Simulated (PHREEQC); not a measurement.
Hard or scaling water: an equilibrium model

Solution (20 °C): 0.015 mol SrCl2, 0.0077 mol Na2SO4 and 0.0026 mol KCl per kg of water. Closed to the air; pH follows from the charge balance.

Model: Pitzer model, pitzer.dat, run in PHREEQC.

Give the saturation index SI = log(IAP/K) of Mirabilite (Na2SO4:10H2O), Halite (NaCl), Celestite (SrSO4), Sylvite (KCl), before anything precipitates. Which could form?

Mirabilite -4.99; Halite -5.06; Celestite +1.75; Sylvite -5.11. Supersaturated: Celestite.
